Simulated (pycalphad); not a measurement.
Source of the numbers: pycalphad with the COST 507 light-alloy database (1999); pressure 1 atm. No gas phase is included, though pure Mg would boil below 1650 K. The database dates from 1999; later assessments differ in places, in temperatures and in the compounds included. Kinetics are ignored, which matters at the lower temperatures.

## Mg-0.37Cu-0.7Si (at.%): equilibrium cooling sequence

```tsv
T (K)	phases above	phases below
914.3	liquid	hcp + liquid
906.5	hcp + liquid	hcp + liquid + MG2SI
751.5	hcp + liquid + MG2SI	CUMG2 + hcp + MG2SI
```

Changes were sought between steps of 25 K, so a narrower field can be missed.

Database names, with the compositions (at.%) that they take in these runs: MG2SI: Mg 67 Si 33; CUMG2: Mg 67 Cu 33.
